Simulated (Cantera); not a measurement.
Charge: 1 mol CH2F2, at 13.3 mbar.

These are equilibrium values from Cantera (NASA tables, ideal gas, pure condensed phases), not measurements of a reactor. Candidate condensed phases: C, C6H6, C7H8, C8H18; 95 gas species. Equilibrium is a limit: real reactors are often held back by kinetics, nucleation or transport. All values below are at 825 K.

Base state: HF 1.000 (mole fractions); condensed: C(graphite).

Question: What changes in the equilibrium state with this change: CH2F2 replaced by CHF3?

Answer: 
```
species            before  after
----------------  -------  -----
HF                  1.000  0.667
CF4               6.06e-8  0.333
C(graphite), mol     1.00  0.500
```
Condensed phases not in the tables: fluorocarbon polymer. Gases not in the tables: C2F6 and larger saturated fluorocarbons.
